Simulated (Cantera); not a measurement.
A closed system holds: 1 mol Al(CH3)3, 0.92 mol N2O, a varied amount of H2, equilibrated at 23.3 Torr.

Cantera equilibrium calculation (NASA polynomials, part measured and part estimated; ideal gas, pure solids and liquids). Candidate condensed phases: Al, AlN, Al2O3, C, C6H6, C7H8, C8H18, H2O; 148 gas species. The feed counts by its element totals alone. Mutual solubility and eutectic melting of coexisting phases are not modelled. The numbers say what is thermodynamically allowed, not how fast it happens.

Stable condensed phases, one row left out:

```
T in °C \ n(H2) in mol
         6.9  10  16  24  36  55  82 120 190 280 430
   1450    A   A   A   A   A   A   A   A   A   A   A
   1400    A   A   A   A   A   A   A   A   A   A   A
   1350    A   A   A   A   A   A   A   A   A   A   A
   1300    A   A   A   A   A   A   A   A   A   A   A
   1200    B   B   B   B   A   A   A   A   A   A   A
   1150    B   B   B   B   B   B   B   A   A   A   A
   1100    B   B   B   B   B   B   B   B   B   B   A
   1050    B   B   B   B   B   B   B   B   B   B   B
   1000    B   B   B   B   B   B   B   B   B   B   B
    950    B   B   B   B   B   B   B   B   B   B   B
    900    B   B   B   B   B   B   B   B   B   B   B
    850    B   B   B   B   B   B   B   B   B   B   B
```

A: AlN + C; B: AlN + Al2O3 + C.

**Question.** Give the row for 1250 °C.

**Answer.** 6.9: AlN + Al2O3 + C; 10: AlN + Al2O3 + C; 16: AlN + C; 24: AlN + C; 36: AlN + C; 55: AlN + C; 82: AlN + C; 120: AlN + C; 190: AlN + C; 280: AlN + C; 430: AlN + C.
